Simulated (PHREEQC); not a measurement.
PHREEQC input (ion-association model, wateq4f.dat):

```
SOLUTION 1
  temp 40
  units mol/kgw
  pH 7 charge
  Cl 0.1425
  Ni 0.069
  Na 0.0052
END
```

Output (species under 1e-10 mol/kgw left out):

```
Initial solution 1.

-----------------------------Solution composition------------------------------

	Elements           Molality       Moles

	Cl                1.425e-01   1.425e-01
	Na                5.200e-03   5.200e-03
	Ni                6.900e-02   6.900e-02

----------------------------Description of solution----------------------------

                                       pH  =   7.862      Charge balance
                                       pe  =   4.000
                        Activity of water  =   0.996
                 Ionic strength (mol/kgw)  =   1.947e-01
                       Mass of water (kg)  =   1.000e+00
                 Total alkalinity (eq/kg)  =   7.000e-04
                       Temperature (°C)  =  40.00
                  Electrical balance (eq)  =   9.060e-13
 Percent error, 100*(Cat-|An|)/(Cat+|An|)  =   0.00
                               Iterations  =  10
                                  Total H  = 1.110131e+02
                                  Total O  = 5.550692e+01

----------------------------Distribution of species----------------------------

                                               Log       Log       Log    mole V
   Species          Molality    Activity  Molality  Activity     Gamma  cm³/mol

   OH-             2.951e-06   2.074e-06    -5.530    -5.683    -0.153     (0)
   H+              1.731e-08   1.376e-08    -7.762    -7.862    -0.100      0.00
   H2O             5.551e+01   9.965e-01     1.744    -0.002     0.000     18.16
Cl            1.425e-01
   Cl-             1.337e-01   9.463e-02    -0.874    -1.024    -0.150     (0)
   NiCl+           5.910e-03   4.383e-03    -2.228    -2.358    -0.130     (0)
   NiCl2           1.440e-03   1.506e-03    -2.842    -2.822     0.019     (0)
Na            5.200e-03
   Na+             5.200e-03   3.843e-03    -2.284    -2.415    -0.131     (0)
Ni            6.900e-02
   Ni+2            6.096e-02   1.844e-02    -1.215    -1.734    -0.519     (0)
   NiCl+           5.910e-03   4.383e-03    -2.228    -2.358    -0.130     (0)
   NiCl2           1.440e-03   1.506e-03    -2.842    -2.822     0.019     (0)
   NiOH+           6.785e-04   5.032e-04    -3.168    -3.298    -0.130     (0)
   Ni(OH)2         9.251e-06   9.675e-06    -5.034    -5.014     0.019     (0)
   Ni(OH)3-        9.451e-09   7.008e-09    -8.025    -8.154    -0.130     (0)

------------------------------Saturation indices-------------------------------

  Phase               SI** log IAP   log K(313 K,   1 atm)

  Bunsenite         2.38     13.99   11.61  NiO
  H2(g)           -23.72    -26.93   -3.21  H2
  H2O(g)           -1.14     -0.00    1.14  H2O
  Halite           -5.05     -3.44    1.61  NaCl
  Ni(OH)2           2.12     13.99   11.87  Ni(OH)2
  O2(g)           -30.92    -33.90   -2.98  O2

**For a gas, SI = log10(fugacity). Fugacity = pressure * phi / 1 atm.
  For ideal gases, phi = 1.
```

No solid was allowed to form. In wateq4f.dat the enthalpy of Ni(OH)2 has the wrong sign, so its saturation index can't be trusted away from 25 °C. At this temperature some constants are extrapolated from 25 °C, and those without enthalpy data are left unchanged. Rows of some solids may be left out of the saturation table. The pe isn't typed and stays at its default of 4, so the indices of metals, sulfur and redox gases mean little. Solids whose constants lack an enthalpy keep their 25 °C log K in the table.
